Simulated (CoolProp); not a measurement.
The fluid at 343.04 K and 0.457 MPa is throttled through a valve to 0.28 MPa with no heat exchange. The same conditions are run with several fluids, on thermodynamics alone (safety and materials aside).

The numbers come from the reference Helmholtz-energy equation of state of each fluid (R114: Platzer 1990; sulfur hexafluoride: Guder 2009; R1234ze(E): Thol 2016; CF3OCH3 (HFE-143m): Akasaka 2012; vinyl chloride: Thol 2022) in CoolProp. The equations of Platzer and Polt are older, rougher fits.

Problem. Rank R114, sulfur hexafluoride, R1234ze(E), CF3OCH3 (HFE-143m), vinyl chloride by temperature change (K), highest first.

Solution. sulfur hexafluoride (-1.2), R1234ze(E) (-2.5), CF3OCH3 (HFE-143m) (-2.7), R114 (-2.8), vinyl chloride (-3.3)

```
fluid                final density (kg/m³)
-------------------  ---------------------
R114                                  18.0
sulfur hexafluoride                   14.7
R1234ze(E)                            11.8
CF3OCH3 (HFE-143m)                    10.3
vinyl chloride                        6.41
```
